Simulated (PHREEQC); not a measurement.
Part of a PHREEQC output (ion-association model, phreeqc.dat) (species under 1e-09 mol/kgw left out):

```
Initial solution 1.

-----------------------------Solution composition------------------------------

	Elements           Molality       Moles

	F                 2.500e-01   2.500e-01
	P                 2.000e-02   2.000e-02

----------------------------Description of solution----------------------------

                                       pH  =   1.705      Charge balance
                                       pe  =   4.000
    Specific Conductance (µS/cm,  25°C)  = 7659
                        Density (g/cm³)  =   1.00015
                               Volume (L)  =   1.00682
                        Activity of water  =   0.995
                 Ionic strength (mol/kgw)  =   2.229e-02
                       Mass of water (kg)  =   1.000e+00
                 Total alkalinity (eq/kg)  =  -2.700e-01
                       Temperature (°C)  =  25.00
                  Electrical balance (eq)  =  -1.011e-11
 Percent error, 100*(Cat-|An|)/(Cat+|An|)  =  -0.00
                               Iterations  =   9
                                  Total H  = 1.113224e+02
                                  Total O  = 5.558622e+01

----------------------------Distribution of species----------------------------

                                               Log       Log       Log    mole V
   Species          Molality    Activity  Molality  Activity     Gamma  cm³/mol

   H+              2.229e-02   1.974e-02    -1.652    -1.705    -0.053      0.00
   H2O             5.551e+01   9.952e-01     1.744    -0.002     0.000     18.07
F             2.500e-01
   HF              2.257e-01   2.268e-01    -0.646    -0.644     0.002     12.50
   F-              8.899e-03   7.662e-03    -2.051    -2.116    -0.065     -1.20
   HF2-            7.708e-03   6.669e-03    -2.113    -2.176    -0.063     22.17
P             2.000e-02
   H3PO4           1.431e-02   1.439e-02    -1.844    -1.842     0.002     47.41
   H2PO4-          5.686e-03   4.950e-03    -2.245    -2.305    -0.060     33.34
   HPO4-2          2.735e-08   1.557e-08    -7.563    -7.808    -0.245      7.15

------------------------------Saturation indices-------------------------------

  Phase               SI** log IAP   log K(298 K,   1 atm)

  H2(g)           -11.46    -14.56   -3.10  H2
  H2O(g)           -1.50     -0.00    1.50  H2O
  O2(g)           -60.37    -63.27   -2.89  O2

**For a gas, SI = log10(fugacity). Fugacity = pressure * phi / 1 atm.
  For ideal gases, phi = 1.
```

Question: What share of the P does its main species hold, and what mean charge does dissolved P carry?

Answer: H3PO4 holds 72 % of the P; over all its species the charge per P is -0.28.

Precipitation was switched off in this run. Complexes and solids missing from the database can't appear. Rows of some solids may be left out of the saturation table. The pe isn't typed and stays at its default of 4, so the indices of metals, sulfur and redox gases mean little. The printed conductance leaves out ions that have no diffusion coefficient in the database.
